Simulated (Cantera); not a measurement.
An adiabatic, constant-volume homogeneous reactor starts with 10.1 % C₂H₄, 18.9 % O₂, 71.0 % N₂, equivalence ratio 1.6, at 1075 K and 0.370 bar.

Cantera simulation using GRI-Mech 3.0 (53 species, 325 reactions); the numbers are that mechanism's predictions, not measurements. GRI-Mech 3.0 was tuned for natural gas; its chemistry of ethylene as a main component is partial and can be far from experiment.

One state of this run: T (K) = 2858; P (bar) = 1.12; x C₂H₄ = <1e-12; x O₂ = 0.00190; x NO₂ = 2.18e-7; x O = 0.00281; x NO = 0.00337. x: mole fraction; the columns are a selection and need not sum to one.

Problem. Which value of t (s) does it belong to?
(A) 5.17e-5
(B) 0.00240
(C) 0.111
(D) 0.00862

Solution. C, 0.111
